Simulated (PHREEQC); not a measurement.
Synthetic water in mg/kgw, 25 °C, pH 3.08, pe 9.2:

```json
[
 {"constituent": "Na", "mg/kgw": "318"},
 {"constituent": "K", "mg/kgw": "25.9"},
 {"constituent": "Ca", "mg/kgw": "602"},
 {"constituent": "Mg", "mg/kgw": "80.8"},
 {"constituent": "Cl", "mg/kgw": "84.5"},
 {"constituent": "S(6) as SO4", "mg/kgw": "2300"},
 {"constituent": "Pb", "mg/kgw": "4.19"},
 {"constituent": "N(5) as NO3", "mg/kgw": "1.23"},
 {"constituent": "Mn(2)", "mg/kgw": "25.3"},
 {"constituent": "Li", "mg/kgw": "0.114"},
 {"constituent": "Ba", "mg/kgw": "2.75"}
]
```

Valence states are taken as typed.

Model: ion-association model, wateq4f.dat, run in PHREEQC.

Question: The ionic strength comes out as 0.0641 mol/kgw. What activity coefficients do CaHSO4+, Na+, Pb+2, NO3-, Ba+2 get?

Answer: CaHSO4+ 0.81, Na+ 0.81, Pb+2 0.42, NO3- 0.79, Ba+2 0.43.

Precipitation was switched off in this run. Examples of supersaturated solids here: Barite, Anglesite. Others may be too. Species that the database lacks are ignored.
